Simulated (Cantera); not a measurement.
# Counterflow diffusion flame

A counterflow diffusion flame at 0.987 atm, nozzles 20 mm apart: fuel side C₂H₄ : N₂ = 1 : 1 (molar parts) at 375 K, oxidiser side O₂ : N₂ = 0.21 : 0.79 (molar parts) at 350 K, fuel mass flux 1.1 times the oxidiser's; mixture-averaged transport, no radiation.

Computed with Cantera and GRI-Mech 3.0 (53 species, 325 reactions). GRI-Mech 3.0 was tuned for natural gas; its chemistry of ethylene as a main component is partial and can be far from experiment. GRI-Mech 3.0 has no aromatics or soot, which form on the fuel side of real flames. The maximum strain rate includes the flame's own expansion and is several times the mean.

```tsv
oxidiser flux (kg/m²/s)	max strain (1/s)	mean strain (1/s)	T max (K)	peak x OH	peak x H	peak x NO	peak x CO	peak x C₂H₂
0.25	168	27.9	2080	0.00643	0.00392	0.000318	0.0745	0.0592
0.42	266	46.9	2053	0.00638	0.00432	0.000296	0.0738	0.0579
0.71	429	79.2	2024	0.00630	0.00474	0.000267	0.0732	0.0564
1.2	693	134	1994	0.00613	0.00513	0.000230	0.0730	0.0545
2	1100	223	1957	0.00581	0.00544	0.000185	0.0737	0.0517
3.4	1790	379	1909	0.00527	0.00558	0.000130	0.0760	0.0472
5.7	2840	636	1842	0.00443	0.00536	7.41e-5	0.0813	0.0403
```
x: mole fraction; the columns are a selection and need not sum to one.
